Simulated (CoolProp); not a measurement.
The fluid at 352.47 K and 0.384 MPa is throttled through a valve to 0.0957 MPa with no heat exchange. The same conditions are run with several fluids, on thermodynamics alone (safety and materials aside).

Values from CoolProp's reference Helmholtz-energy equation of state of each fluid (C2F6 (R116): Lemmon 2006; cis-2-butene: Lemmon 2005; trans-2-butene: Lemmon 2005; ammonia: Gao 2020; CF3OCH3 (HFE-143m): Akasaka 2012).

```csv
fluid,temperature change (K),final density (kg/m³)
C2F6 (R116),-1.5,…
cis-2-butene,…,1.89
trans-2-butene,…,1.89
ammonia,…,…
CF3OCH3 (HFE-143m),…,…
```

Q: Complete the blanks.

A: 
- C2F6 (R116), final density (kg/m³): 4.55
- cis-2-butene, temperature change (K): -5.5
- trans-2-butene, temperature change (K): -5.1
- ammonia, temperature change (K): -4.6
- ammonia, final density (kg/m³): 0.567
- CF3OCH3 (HFE-143m), temperature change (K): -4.1
- CF3OCH3 (HFE-143m), final density (kg/m³): 3.35
